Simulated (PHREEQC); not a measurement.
Part of a PHREEQC output (ion-association model, phreeqc.dat) (species under 1e-09 mol/kgw left out):

```
Initial solution 1.

-----------------------------Solution composition------------------------------

	Elements           Molality       Moles

	F                 7.613e-01   7.613e-01
	K                 5.300e-04   5.300e-04
	N(-3)             3.600e-03   3.600e-03
	Si                1.800e-03   1.800e-03

----------------------------Description of solution----------------------------

                                       pH  =   1.388      Charge balance
                                       pe  =   4.000
    Specific Conductance (µS/cm,  25°C)  = 15481
                        Density (g/cm³)  =   1.00310
                               Volume (L)  =   1.01221
                        Activity of water  =   0.987
                 Ionic strength (mol/kgw)  =   5.400e-02
                       Mass of water (kg)  =   1.000e+00
                 Total alkalinity (eq/kg)  =  -7.572e-01
                       Temperature (°C)  =  25.00
                  Electrical balance (eq)  =  -1.419e-15
 Percent error, 100*(Cat-|An|)/(Cat+|An|)  =  -0.00
                               Iterations  =  16
                                  Total H  = 1.117768e+02
                                  Total O  = 5.550622e+01

----------------------------Distribution of species----------------------------

                                               Log       Log       Log    mole V
   Species          Molality    Activity  Molality  Activity     Gamma  cm³/mol

   H+              4.807e-02   4.089e-02    -1.318    -1.388    -0.070      0.00
   H2O             5.551e+01   9.869e-01     1.744    -0.006     0.000     18.07
F             7.613e-01
   HF              6.670e-01   6.753e-01    -0.176    -0.170     0.005     12.50
   HF2-            3.494e-02   2.854e-02    -1.457    -1.545    -0.088     22.25
   F-              1.366e-02   1.101e-02    -1.865    -1.958    -0.094     -1.13
   SiF6-2          1.800e-03   8.169e-04    -2.745    -3.088    -0.343     43.33
K             5.300e-04
   K+              5.300e-04   4.281e-04    -3.276    -3.368    -0.093      9.18
N(-3)         3.600e-03
   NH4+            3.600e-03   2.863e-03    -2.444    -2.543    -0.100     18.12
Si            1.800e-03
   SiF6-2          1.800e-03   8.169e-04    -2.745    -3.088    -0.343     43.33

------------------------------Saturation indices-------------------------------

  Phase               SI** log IAP   log K(298 K,   1 atm)

  Chalcedony      -12.43    -15.98   -3.55  SiO2
  H2(g)           -10.83    -13.93   -3.10  H2
  H2O(g)           -1.51     -0.01    1.50  H2O
  NH3(g)          -12.20    -10.40    1.80  NH3
  O2(g)           -61.65    -64.54   -2.89  O2
  Quartz          -12.00    -15.98   -3.98  SiO2
  SiO2(a)         -13.27    -15.98   -2.71  SiO2

**For a gas, SI = log10(fugacity). Fugacity = pressure * phi / 1 atm.
  For ideal gases, phi = 1.
```

**Question.** What share of the F does its main species hold, and what mean charge does dissolved F carry?

**Answer.** HF holds 88 % of the F; over all its species the charge per F is -0.07.

Precipitation was switched off in this run. Species that the database lacks are ignored. SiF6-2 is the database's only silicon fluoride. Rows of some solids may be left out of the saturation table. The pe isn't typed and stays at its default of 4, so the indices of metals, sulfur and redox gases mean little. The printed conductance leaves out ions that have no diffusion coefficient in the database.
